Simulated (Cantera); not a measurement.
What does this Cantera script print?

```python
import numpy as np
import cantera as ct

gas_names = """
    TiO OH H H2 NO NH3
""".split()
cond_names = """
    Ti3O5(a) Ti3O5(b) Ti3O5(L) TiO(a) TiO(b) TiO(L) Ti2O3(a) Ti2O3(b) Ti2O3(L)
""".split()


# ... load() reads the species with a 1 bar reference pressure and builds the phases ...
species = {s.name: s for s in load("nasa_gas.yaml", gas_names) + load("nasa_condensed.yaml", cond_names)}
# Each term lists the table entries of one substance; the one whose range holds T is used.
reactions = {
    '3 TiO(g) + 2 OH(g) = 2 H(g) + Ti3O5':
        [(-3, ['TiO']), (-2, ['OH']), (2, ['H']), (1, ['Ti3O5(a)', 'Ti3O5(b)', 'Ti3O5(L)'])],
    '3 H2(g) + 4 TiO + 2 NO(g) = 2 Ti2O3 + 2 NH3(g)':
        [(-3, ['H2']), (-4, ['TiO(a)', 'TiO(b)', 'TiO(L)']), (-2, ['NO']), (2, ['Ti2O3(a)', 'Ti2O3(b)', 'Ti2O3(L)']), (2, ['NH3'])],
}


def pick(names, T):
    return next(species[n] for n in names if species[n].thermo.min_temp <= T <= species[n].thermo.max_temp)


results = []
for label, terms in reactions.items():
    print(label)
    print("     T/K   dH/kJ  dS/(J/K)   dG/kJ   log10 K")
    for T in [300, 998, 1048, 1098, 1148, 1198]:
        used = [(nu, pick(names, T)) for nu, names in terms]
        dH = sum(nu * s.thermo.h(T) for nu, s in used) / 1e6
        dS = sum(nu * s.thermo.s(T) for nu, s in used) / 1e3
        dG = dH - T * dS / 1e3
        logK = -dG * 1e6 / (ct.gas_constant * T * np.log(10))
        results.append((label, T, dH, dS, dG, logK, [s.name for _, s in used]))
        print(f"{T:8g} {dH:8.1f} {dS:8.1f} {dG:8.1f} {logK:8.2f}")
```

It prints:

```
3 TiO(g) + 2 OH(g) = 2 H(g) + Ti3O5
     T/K   dH/kJ  dS/(J/K)   dG/kJ   log10 K
     300  -2265.0   -708.9  -2052.4   357.34
     998  -2206.3   -603.9  -1603.7    83.93
    1048  -2202.5   -600.1  -1573.6    78.43
    1098  -2198.5   -596.4  -1543.7    73.43
    1148  -2194.5   -592.8  -1513.9    68.88
    1198  -2190.4   -589.3  -1484.4    64.72
3 H2(g) + 4 TiO + 2 NO(g) = 2 Ti2O3 + 2 NH3(g)
     T/K   dH/kJ  dS/(J/K)   dG/kJ   log10 K
     300  -1145.5   -412.3  -1021.8   177.90
     998  -1140.6   -409.0   -732.5    38.34
    1048  -1140.2   -408.5   -712.1    35.49
    1098  -1139.7   -408.1   -691.7    32.90
    1148  -1139.4   -407.8   -671.3    30.54
    1198  -1139.2   -407.6   -650.9    28.38
```

Cantera with NASA thermochemical tables; ideal gases at 1 bar, condensed phases pure. TiO: taken at fixed stoichiometry. Condensed species are held in their standard states even where they would react or evaporate.
